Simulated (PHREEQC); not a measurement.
PHREEQC input (ion-association model, phreeqc.dat):

```
SOLUTION 1
  temp 25
  units mol/kgw
  pH 7 charge
  S(-2) 0.11
  Na 0.23
END
```

Output:

```
Initial solution 1.

-----------------------------Solution composition------------------------------

	Elements           Molality       Moles

	Na                2.300e-01   2.300e-01
	S(-2)             1.100e-01   1.100e-01

----------------------------Description of solution----------------------------

                                       pH  =  12.599      Charge balance
                                       pe  =   4.000
    Specific Conductance (µS/cm,  25°C)  = 23883
                        Density (g/cm³)  =   1.00623
                               Volume (L)  =   1.00361
                        Activity of water  =   0.993
                 Ionic strength (mol/kgw)  =   2.910e-01
                       Mass of water (kg)  =   1.000e+00
                 Total alkalinity (eq/kg)  =   2.300e-01
                       Temperature (°C)  =  25.00
                  Electrical balance (eq)  =  -9.459e-10
 Percent error, 100*(Cat-|An|)/(Cat+|An|)  =  -0.00
                               Iterations  =   8
                                  Total H  = 1.111205e+02
                                  Total O  = 5.556525e+01

----------------------------Distribution of species----------------------------

                                               Log       Log       Log    mole V
   Species          Molality    Activity  Molality  Activity     Gamma  cm³/mol

   OH-             5.903e-02   3.993e-02    -1.229    -1.399    -0.170     -3.31
   H+              3.214e-13   2.518e-13   -12.493   -12.599    -0.106      0.00
   H2O             5.551e+01   9.932e-01     1.744    -0.003     0.000     18.07
H(0)          8.394e-37
   H2              4.197e-37   4.488e-37   -36.377   -36.348     0.029     28.61
Na            2.300e-01
   Na+             2.300e-01   1.682e-01    -0.638    -0.774    -0.136     -0.82
   NaOH            6.282e-13   6.717e-13   -12.202   -12.173     0.029     (0)
O(0)          3.819e-20
   O2              1.909e-20   2.042e-20   -19.719   -19.690     0.029     30.40
S(-2)         1.100e-01
   S-2             6.097e-02   1.591e-02    -1.215    -1.798    -0.584     (0)
   HS-             4.903e-02   3.316e-02    -1.310    -1.479    -0.170     21.08
   H2S             6.827e-08   7.301e-08    -7.166    -7.137     0.029     37.16

------------------------------Saturation indices-------------------------------

  Phase               SI** log IAP   log K(298 K,   1 atm)

  H2(g)           -33.25    -36.35   -3.10  H2
  H2O(g)           -1.51     -0.00    1.50  H2O
  H2S(g)           -6.09    -14.08   -7.99  H2S
  O2(g)           -16.80    -19.69   -2.89  O2
  Sulfur           21.18     26.06    4.88  S

**For a gas, SI = log10(fugacity). Fugacity = pressure * phi / 1 atm.
  For ideal gases, phi = 1.
```

This is a speciation only: nothing precipitates in the calculation. Complexes and solids missing from the database can't appear. With this much S-2 the pH rests on the database's HS-/S-2 constant; if that pK is higher, the solution is more alkaline. The database's pK near 12.9 for HS-/S-2 is now thought far too low, so its S-2 is overstated. Rows of some solids may be left out of the saturation table. The pe isn't typed and stays at its default of 4, so the indices of metals, sulfur and redox gases mean little. The printed density leaves out species that have no molar volume in the database.
